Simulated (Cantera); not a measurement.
Cantera run:

```python
import numpy as np
import cantera as ct

gas_names = [...]  # 123 gases of nasa_gas.yaml made of C, H, O, Si
cond_names = """
    C(gr) C6H6(L) C7H8(L) C8H18(L),n-octa H2O(s) H2O(L) Si(cr) Si(L) SiC(b) SiO2(Lqz) SiO2(hqz) SiO2(L)
""".split()


# ... load() reads the species with a 1 bar reference pressure and builds the phases ...
atoms = {
    'SiC': {'Si': 1, 'C': 1},
    'H2O': {'H': 2, 'O': 1},
    'H2': {'H': 2},
}
top_T = {'C(gr)': 4500, 'SiC(b)': 3050}  # K; cautious upper limits of use, not melting points


# ... equilibrate(T, P, feed) seeds the gas with the atoms and calls Mixture.equilibrate('TP', solver="vcs", rtol=1e-11, max_steps=5000) ...
results = []
P = 600000  # Pa
for T in [950, 1050, 1150, 1250, 1350, 1450, 1550, 1650, 1750, 1850, 1950, 2050]:
    for m in [2.8, 4.8, 6.8, 8.8, 11, 13, 15, 17, 19, 21, 23, 25, 27]:
        feed = {'SiC': 1, 'H2O': 0.0037, 'H2': m}  # mol
        mix = equilibrate(T, P, feed)
        results.append((T, P, feed, dict(zip(mix.species_names, mix.species_moles))))

for T, P, feed, n in results:
    print(f"{T:7g} {feed['H2']:10.4g}  " + (" + ".join(c for c in cond_names if n.get(c, 0) > 1e-12) or "gas only"))
```

Output:

```
    950        2.8  SiC(b) + SiO2(hqz)
    950        4.8  SiC(b) + SiO2(hqz)
    950        6.8  SiC(b) + SiO2(hqz)
    950        8.8  Si(cr) + SiC(b) + SiO2(hqz)
    950         11  Si(cr) + SiC(b) + SiO2(hqz)
    950         13  Si(cr) + SiC(b) + SiO2(hqz)
    950         15  Si(cr) + SiC(b) + SiO2(hqz)
    950         17  Si(cr) + SiC(b) + SiO2(hqz)
    950         19  Si(cr) + SiC(b) + SiO2(hqz)
    950         21  Si(cr) + SiC(b) + SiO2(hqz)
    950         23  Si(cr) + SiC(b) + SiO2(hqz)
    950         25  Si(cr) + SiC(b) + SiO2(hqz)
    950         27  Si(cr) + SiC(b) + SiO2(hqz)
   1050        2.8  SiC(b) + SiO2(hqz)
   1050        4.8  SiC(b) + SiO2(hqz)
   1050        6.8  SiC(b) + SiO2(hqz)
   1050        8.8  SiC(b) + SiO2(hqz)
   1050         11  Si(cr) + SiC(b) + SiO2(hqz)
   1050         13  Si(cr) + SiC(b) + SiO2(hqz)
   1050         15  Si(cr) + SiC(b) + SiO2(hqz)
   1050         17  Si(cr) + SiC(b) + SiO2(hqz)
   1050         19  Si(cr) + SiC(b) + SiO2(hqz)
   1050         21  Si(cr) + SiC(b) + SiO2(hqz)
   1050         23  Si(cr) + SiC(b) + SiO2(hqz)
   1050         25  Si(cr) + SiC(b) + SiO2(hqz)
   1050         27  Si(cr) + SiC(b) + SiO2(hqz)
   1150        2.8  SiC(b) + SiO2(hqz)
   1150        4.8  SiC(b) + SiO2(hqz)
   1150        6.8  SiC(b) + SiO2(hqz)
   1150        8.8  SiC(b) + SiO2(hqz)
   1150         11  Si(cr) + SiC(b) + SiO2(hqz)
   1150         13  Si(cr) + SiC(b) + SiO2(hqz)
   1150         15  Si(cr) + SiC(b) + SiO2(hqz)
   1150         17  Si(cr) + SiC(b) + SiO2(hqz)
   1150         19  Si(cr) + SiC(b) + SiO2(hqz)
   1150         21  Si(cr) + SiC(b) + SiO2(hqz)
   1150         23  Si(cr) + SiC(b) + SiO2(hqz)
   1150         25  Si(cr) + SiC(b) + SiO2(hqz)
   1150         27  Si(cr) + SiC(b) + SiO2(hqz)
   1250        2.8  SiC(b) + SiO2(hqz)
   1250        4.8  SiC(b) + SiO2(hqz)
   1250        6.8  SiC(b) + SiO2(hqz)
   1250        8.8  SiC(b) + SiO2(hqz)
   1250         11  SiC(b) + SiO2(hqz)
   1250         13  Si(cr) + SiC(b) + SiO2(hqz)
   1250         15  Si(cr) + SiC(b) + SiO2(hqz)
   1250         17  Si(cr) + SiC(b) + SiO2(hqz)
   1250         19  Si(cr) + SiC(b) + SiO2(hqz)
   1250         21  Si(cr) + SiC(b) + SiO2(hqz)
   1250         23  Si(cr) + SiC(b) + SiO2(hqz)
   1250         25  Si(cr) + SiC(b) + SiO2(hqz)
   1250         27  Si(cr) + SiC(b) + SiO2(hqz)
   1350        2.8  SiC(b) + SiO2(hqz)
   1350        4.8  SiC(b) + SiO2(hqz)
   1350        6.8  SiC(b) + SiO2(hqz)
   1350        8.8  SiC(b) + SiO2(hqz)
   1350         11  SiC(b) + SiO2(hqz)
   1350         13  SiC(b) + SiO2(hqz)
   1350         15  Si(cr) + SiC(b) + SiO2(hqz)
   1350         17  Si(cr) + SiC(b) + SiO2(hqz)
   1350         19  Si(cr) + SiC(b) + SiO2(hqz)
   1350         21  Si(cr) + SiC(b) + SiO2(hqz)
   1350         23  Si(cr) + SiC(b) + SiO2(hqz)
   1350         25  Si(cr) + SiC(b) + SiO2(hqz)
   1350         27  Si(cr) + SiC(b) + SiO2(hqz)
   1450        2.8  SiC(b) + SiO2(hqz)
   1450        4.8  SiC(b) + SiO2(hqz)
   1450        6.8  SiC(b) + SiO2(hqz)
   1450        8.8  SiC(b) + SiO2(hqz)
   1450         11  SiC(b) + SiO2(hqz)
   1450         13  SiC(b) + SiO2(hqz)
   1450         15  SiC(b) + SiO2(hqz)
   1450         17  SiC(b) + SiO2(hqz)
   1450         19  SiC(b) + SiO2(hqz)
   1450         21  Si(cr) + SiC(b) + SiO2(hqz)
   1450         23  Si(cr) + SiC(b) + SiO2(hqz)
   1450         25  Si(cr) + SiC(b) + SiO2(hqz)
   1450         27  Si(cr) + SiC(b) + SiO2(hqz)
   1550        2.8  SiC(b) + SiO2(hqz)
   1550        4.8  SiC(b) + SiO2(hqz)
   1550        6.8  SiC(b) + SiO2(hqz)
   1550        8.8  SiC(b) + SiO2(hqz)
   1550         11  SiC(b) + SiO2(hqz)
   1550         13  SiC(b) + SiO2(hqz)
   1550         15  SiC(b) + SiO2(hqz)
   1550         17  SiC(b) + SiO2(hqz)
   1550         19  SiC(b) + SiO2(hqz)
   1550         21  SiC(b)
   1550         23  SiC(b)
   1550         25  SiC(b)
   1550         27  SiC(b)
   1650        2.8  SiC(b) + SiO2(hqz)
   1650        4.8  SiC(b)
   1650        6.8  SiC(b)
   1650        8.8  SiC(b)
   1650         11  SiC(b)
   1650         13  SiC(b)
   1650         15  SiC(b)
   1650         17  SiC(b)
   1650         19  SiC(b)
   1650         21  SiC(b)
   1650         23  SiC(b)
   1650         25  SiC(b)
   1650         27  SiC(b)
   1750        2.8  SiC(b)
   1750        4.8  SiC(b)
   1750        6.8  SiC(b)
   1750        8.8  SiC(b)
   1750         11  SiC(b)
   1750         13  SiC(b)
   1750         15  SiC(b)
   1750         17  SiC(b)
   1750         19  SiC(b)
   1750         21  SiC(b)
   1750         23  SiC(b)
   1750         25  SiC(b)
   1750         27  SiC(b)
   1850        2.8  SiC(b)
   1850        4.8  SiC(b)
   1850        6.8  SiC(b)
   1850        8.8  SiC(b)
   1850         11  SiC(b)
   1850         13  SiC(b)
   1850         15  SiC(b)
   1850         17  SiC(b)
   1850         19  SiC(b)
   1850         21  SiC(b)
   1850         23  SiC(b)
   1850         25  SiC(b)
   1850         27  SiC(b)
   1950        2.8  SiC(b)
   1950        4.8  SiC(b)
   1950        6.8  SiC(b)
   1950        8.8  SiC(b)
   1950         11  SiC(b)
   1950         13  SiC(b)
   1950         15  SiC(b)
   1950         17  SiC(b)
   1950         19  SiC(b)
   1950         21  SiC(b)
   1950         23  SiC(b)
   1950         25  SiC(b)
   1950         27  SiC(b)
   2050        2.8  SiC(b)
   2050        4.8  SiC(b)
   2050        6.8  SiC(b)
   2050        8.8  SiC(b)
   2050         11  SiC(b)
   2050         13  SiC(b)
   2050         15  SiC(b)
   2050         17  SiC(b)
   2050         19  SiC(b)
   2050         21  SiC(b)
   2050         23  SiC(b)
   2050         25  SiC(b)
   2050         27  SiC(b)
```

Equilibrium computed with Cantera from the NASA thermochemical tables; the gas is ideal and each condensed phase is pure. Mutual solubility and eutectic melting of coexisting phases are not modelled. The tables hold silica as quartz up to 1696 K and as liquid above; real silica turns to tridymite and cristobalite and melts near 1996 K. Gases not in the tables: Si(OH)4.
